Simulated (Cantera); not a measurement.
Input (Python, Cantera):

```python
import numpy as np
import cantera as ct

gas = ct.Solution("gri30.yaml")
gas.TPX = 1275, 810000, {'C2H4': 0.0027, 'O2': 0.034, 'N2': 1}
inlet = ct.Reservoir(gas, clone=True)

reactor = ct.IdealGasConstPressureReactor(gas, energy="off", clone=False)
exhaust = ct.Reservoir(gas, clone=True)
tau = [1, 0.6, 0.35, 0.2, 0.12, 0.068, 0.04, 0.023, 0.013, 0.0078, 0.0045][0]
for a, b in ((inlet, reactor), (reactor, exhaust)):
    ct.MassFlowController(a, b, mdot=lambda t: reactor.mass / tau)
net = ct.ReactorNet([reactor])
show = ['C2H4', 'O2', 'H2O2', 'NO', 'HCO', 'C2H2', 'CH2']

rows = []
print(f"{'tau/s':>10s}{'T/K':>9s}" + "".join(f"{s:>11s}" for s in show))
for tau in [1, 0.6, 0.35, 0.2, 0.12, 0.068, 0.04, 0.023, 0.013, 0.0078, 0.0045]:
    net.initial_time = 0.0
    net.advance(30 * tau)
    before = gas.X
    net.advance(40 * tau)
    drift = np.max(np.abs(gas.X - before) / (gas.X + 1e-9))
    rows.append([gas.T, *gas[show].X, drift])
    print(f"{tau:10.3e}{gas.T:9.1f}" + "".join(f"{x:11.3e}" for x in gas[show].X))
```

Output:

```
     tau/s      T/K       C2H4         O2       H2O2         NO        HCO       C2H2        CH2
 1.000e+00   1275.0  3.742e-06  2.504e-02  5.386e-09  1.754e-07  6.158e-11  2.590e-07  2.092e-11
 6.000e-01   1275.0  5.304e-06  2.506e-02  9.392e-09  1.682e-07  1.055e-10  2.944e-07  3.652e-11
 3.500e-01   1275.0  7.530e-06  2.510e-02  1.751e-08  1.534e-07  1.862e-10  3.371e-07  6.432e-11
 2.000e-01   1275.0  1.066e-05  2.517e-02  3.340e-08  1.306e-07  3.344e-10  3.933e-07  1.137e-10
 1.200e-01   1275.0  1.452e-05  2.524e-02  5.907e-08  1.057e-07  5.679e-10  4.624e-07  1.893e-10
 6.800e-02   1275.0  2.037e-05  2.535e-02  1.081e-07  7.743e-08  1.017e-09  5.708e-07  3.311e-10
 4.000e-02   1275.0  2.795e-05  2.549e-02  1.844e-07  5.420e-08  1.743e-09  7.181e-07  5.546e-10
 2.300e-02   1275.0  3.901e-05  2.567e-02  3.125e-07  3.528e-08  3.037e-09  9.451e-07  9.444e-10
 1.300e-02   1275.0  5.538e-05  2.590e-02  5.216e-07  2.166e-08  5.347e-09  1.303e-06  1.623e-09
 7.800e-03   1275.0  7.634e-05  2.615e-02  8.038e-07  1.372e-08  8.816e-09  1.791e-06  2.618e-09
 4.500e-03   1275.0  1.087e-04  2.646e-02  1.246e-06  8.436e-09  1.498e-08  2.596e-06  4.339e-09
```

Computed with Cantera and GRI-Mech 3.0 (53 species, 325 reactions). GRI-Mech 3.0 was tuned for natural gas; its chemistry of ethylene as a main component is partial and can be far from experiment.
